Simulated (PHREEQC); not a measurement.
Predominance of Si at 40 °C: total Si 0.0002 mol/kgw, S(6) 0.00082, in an inert sodium salt; pH is set by adding NaOH or an inert acid, and the ionic strength runs from 0.014 to 0.77 mol/kgw over the map. No CO2 enters from the air. The second axis is log10 of total F in mol/kgw; Si is present as Si, under 0.21 atm of O2. Only these solids could form: Quartz.  Each point names the form that holds most of the Si.

Computed with PHREEQC (ion-association model, wateq4f.dat).

```
log total F | pH from 1 to 13 in steps of 0.75
    -1 | C C C C C C C A A A A A B B B B D
 -1.42 | C C C C C C A A A A A A B B B B D
 -1.83 | C C C C C A A A A A A A B B B B D
 -2.25 | A A C C A A A A A A A A B B B B D
 -2.67 | A A A A A A A A A A A A B B B B D
 -3.08 | A A A A A A A A A A A A B B B B D
  -3.5 | A A A A A A A A A A A A B B B B D
 -3.92 | A A A A A A A A A A A A B B B B D
 -4.33 | A A A A A A A A A A A A B B B B D
 -4.75 | A A A A A A A A A A A A B B B B D
 -5.17 | A A A A A A A A A A A A B B B B D
 -5.58 | A A A A A A A A A A A A B B B B D
    -6 | A A A A A A A A A A A A B B B B D
```

Key: A = H4SiO4 (aq), B = H3SiO4-, C = SiF6-2, D = H2SiO4-2.

Phases and species missing from the database can't appear, and slow reactions may keep a real system off this map. Constants without temperature data keep their 25 °C values here. SiF6-2 is the database's only silicon fluoride.
